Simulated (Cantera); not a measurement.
Input: 1 mol CHF3, 0.15 mol Si, equilibrated at 527 °C and 3.00 mbar.

These are equilibrium values from Cantera (NASA tables, ideal gas, pure condensed phases), not measurements of a reactor. Candidate condensed phases: C, C6H6, C7H8, C8H18, Si, SiC; 113 gas species. Condensed phases not in the tables: fluorocarbon polymer. Gases not in the tables: C2F6 and larger saturated fluorocarbons. Rates play no part.

Base state: HF 0.667, CF4 0.233, SiF4 0.100 (mole fractions); condensed: C(graphite).

Problem. What changes in the equilibrium state with this change: temperature from 527 °C to 1700 °C?

Solution. 
| species | before | after |
|---|---|---|
| HF | 0.667 | 0.622 |
| CF4 | 0.233 | 0.171 |
| SiF4 | 0.100 | 0.0933 |
| CF2 | <1e-9 | 0.0672 |
| F | <1e-9 | 0.0437 |
| CF3 | <1e-9 | 0.00274 |
| CF | <1e-9 | 0.000177 |
| SiF3 | <1e-9 | 1.34e-5 |
| C(graphite), mol | 0.650 | 0.612 |
The tables' values for SiF3 are old estimates; treat these amounts as uncertain.
